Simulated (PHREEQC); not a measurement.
Consider water at 25 °C with 0.0051 mol/kgw Cu(NO3)2, 0.022 mol/kgw HBF4 and 0.079 mol/kgw NaCl. Closed to the air; pH follows from the charge balance.

Computed with PHREEQC (ion-association model, wateq4f.dat).

Question: Give the saturation index SI = log(IAP/K) of CuF2:2H2O (CuF2:2H2O), Halite (NaCl), before anything precipitates. Which could form?

Answer: CuF2:2H2O -5.24; Halite -4.02. All of them are undersaturated. (pH 1.77.)

Real BF4- forms and hydrolyses slowly; the run takes it at equilibrium.
